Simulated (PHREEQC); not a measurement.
Na2CO3 is added in steps, without added water, to 1 kg of water holding 2.3 mmol/kgw HF, 17 mmol/kgw KF and 0.066 mmol/kgw H4SiO4, at 25 °C. Oxygen alone is held at its pressure in air (log pO2 = -0.68). CO2 from the air is kept out. Solids allowed: Quartz. Others were left out.

Base run: PHREEQC, ion-association model, phreeqc.dat. Each further column changes one thing. The table gives pH.

```csv
Na2CO3 added (mol),base,0.0006 mol/kgw Ca(OH)2 added,H4SiO4 replaced by H2SiF6 at the same molality,H4SiO4 replaced by Na2SiO3 at the same molality,no solid may form
0,4.08,4.46,4.00,4.11,4.08
0.004875,10.07,10.45,9.95,10.12,10.07
0.00975,10.45,10.69,10.38,10.48,10.45
0.01463,10.61,10.80,10.55,10.63,10.61
0.0195,10.70,10.87,10.64,10.72,10.70
0.02438,10.76,10.92,10.71,10.78,10.76
0.02925,10.81,10.96,10.76,10.82,10.81
0.03413,10.85,10.99,10.80,10.86,10.85
0.039,10.88,11.01,10.84,10.89,10.88
```

SiF6-2 is the database's only silicon fluoride. Solids allowed in the column '0.0006 mol/kgw Ca(OH)2 added': Calcite, Fluorite, Quartz.
